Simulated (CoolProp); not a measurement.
The fluid at 386.04 K and 0.358 MPa expands adiabatically to 0.0242 MPa with isentropic efficiency 1. The same conditions are run with several fluids, on thermodynamics alone (safety and materials aside).

Computed with CoolProp (reference Helmholtz-energy equation of state of each fluid (methanol: de Reuck 1993; R1336mzz(E): Akasaka 2023; R1234yf: Lemmon 2022; neopentane: Lemmon 2006; CH3F (R41): Lemmon 2006)).

### Question
Rank methanol, R1336mzz(E), R1234yf, neopentane, CH3F (R41) by work (kJ/kg), highest first.

### Answer
methanol (216), CH3F (R41) (191), neopentane (108), R1234yf (67.7), R1336mzz(E) (47.4)

```csv
fluid,final temperature (K),final phase,final density (kg/m³)
methanol,305.1,"two-phase, vapour fraction 0.903",0.348
R1336mzz(E),327.4,gas,1.47
R1234yf,314.5,gas,1.06
neopentane,327.3,gas,0.646
CH3F (R41),211.8,gas,0.471
```
